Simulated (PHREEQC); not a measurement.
**Phosphoric acid bath with phosphoric acid bath: an equilibrium model**

Solution A (0.002 mol H3PO4 and 0.29 mol HF per kg of water) is mixed with solution B (0.045 mol KH2PO4, 0.00082 mol HF and 7.6e-07 mol H4SiO4 per kg of water) at 25 °C; shares are by mass of water, 1 kg in all. Oxygen alone is held at its pressure in air (log pO2 = -0.68). The system is closed to CO2. No solid was allowed to form.

The numbers come from PHREEQC with the ion-association model, wateq4f.dat.

```
share of solution B    pH  H4SiO4 (mol/kgw)  H2PO4- (mol/kgw)  SiF6-2 (mol/kgw)
-------------------  ----  ----------------  ----------------  ----------------
0                    1.88                 0          0.000737                 0
0.1                  1.95                 0           0.00256           7.60e-8
0.2                  2.01                 0           0.00473           1.52e-7
0.25                 2.05                 0           0.00595           1.90e-7
0.35                 2.12                 0           0.00868           2.66e-7
0.45                 2.19                 0            0.0118           3.42e-7
0.55                 2.27                 0            0.0154           4.18e-7
0.65                 2.37                 0            0.0195           4.94e-7
0.75                 2.48                 0            0.0243           5.70e-7
0.8                  2.55                 0            0.0270           6.08e-7
0.9                  2.75          1.93e-13            0.0335           6.84e-7
1                    3.93           7.60e-7            0.0443          1.84e-11
```

wateq4f.dat counts part of the HF as a dimer, H2F2, which phreeqc.dat doesn't know; its constant is uncertain. H3PO4, which wateq4f.dat lacks, is added to it with the constant of phreeqc.dat. SiF6-2 is the database's only silicon fluoride.
